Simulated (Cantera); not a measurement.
Stirred combustor or abatement burner

A perfectly stirred reactor is fed with 5.82 % C₂H₆, 12.7 % O₂, 81.4 % N₂, equivalence ratio 1.6, at 750 Torr; it is adiabatic with a 350 K inlet, and is followed from long to short residence time, starting on the burning branch (τ in s: 0.19, 0.08, 0.034, 0.015, 0.0062, 0.0026, 0.0011, 0.00048, 0.0002, 8.7e-05, 3.7e-05).

Model: GRI-Mech 3.0 (53 species, 325 reactions), integrated in Cantera.

```json
[
 {"τ (s)": "0.19", "T (K)": "1524", "x C₂H₆": "6.57e-5", "x O₂": "0.00141", "x CH₂O": "6.10e-6", "x NO": "2.18e-7", "x H₂O₂": "8.63e-9", "x HO₂": "3.91e-7", "x CH₃": "9.51e-5"},
 {"τ (s)": "0.080", "T (K)": "1512", "x C₂H₆": "0.000114", "x O₂": "0.00229", "x CH₂O": "1.07e-5", "x NO": "2.62e-7", "x H₂O₂": "1.69e-8", "x HO₂": "7.80e-7", "x CH₃": "0.000132"},
 {"τ (s)": "0.034", "T (K)": "1491", "x C₂H₆": "0.000213", "x O₂": "0.00393", "x CH₂O": "2.09e-5", "x NO": "2.55e-7", "x H₂O₂": "3.52e-8", "x HO₂": "1.66e-6", "x CH₃": "0.000182"},
 {"τ (s)": "0.015", "T (K)": "1448", "x C₂H₆": "0.000470", "x O₂": "0.00756", "x CH₂O": "5.06e-5", "x NO": "1.51e-7", "x H₂O₂": "9.46e-8", "x HO₂": "4.33e-6", "x CH₃": "0.000240"},
 {"τ (s)": "0.0062", "T (K)": "350", "x C₂H₆": "0.0582", "x O₂": "0.127", "x CH₂O": "<1e-12", "x NO": "<1e-12", "x H₂O₂": "<1e-12", "x HO₂": "<1e-12", "x CH₃": "<1e-12"},
 {"τ (s)": "0.0026", "T (K)": "350", "x C₂H₆": "0.0582", "x O₂": "0.127", "x CH₂O": "<1e-12", "x NO": "<1e-12", "x H₂O₂": "<1e-12", "x HO₂": "<1e-12", "x CH₃": "<1e-12"},
 {"τ (s)": "0.0011", "T (K)": "350", "x C₂H₆": "0.0582", "x O₂": "0.127", "x CH₂O": "<1e-12", "x NO": "<1e-12", "x H₂O₂": "<1e-12", "x HO₂": "<1e-12", "x CH₃": "<1e-12"},
 {"τ (s)": "0.00048", "T (K)": "350", "x C₂H₆": "0.0582", "x O₂": "0.127", "x CH₂O": "<1e-12", "x NO": "<1e-12", "x H₂O₂": "<1e-12", "x HO₂": "<1e-12", "x CH₃": "<1e-12"},
 {"τ (s)": "0.00020", "T (K)": "350", "x C₂H₆": "0.0582", "x O₂": "0.127", "x CH₂O": "<1e-12", "x NO": "<1e-12", "x H₂O₂": "<1e-12", "x HO₂": "<1e-12", "x CH₃": "<1e-12"},
 {"τ (s)": "8.7e-5", "T (K)": "350", "x C₂H₆": "0.0582", "x O₂": "0.127", "x CH₂O": "<1e-12", "x NO": "<1e-12", "x H₂O₂": "<1e-12", "x HO₂": "<1e-12", "x CH₃": "<1e-12"},
 {"τ (s)": "3.7e-5", "T (K)": "350", "x C₂H₆": "0.0582", "x O₂": "0.127", "x CH₂O": "<1e-12", "x NO": "<1e-12", "x H₂O₂": "<1e-12", "x HO₂": "<1e-12", "x CH₃": "<1e-12"}
]
```
x: mole fraction; the columns are a selection and need not sum to one.
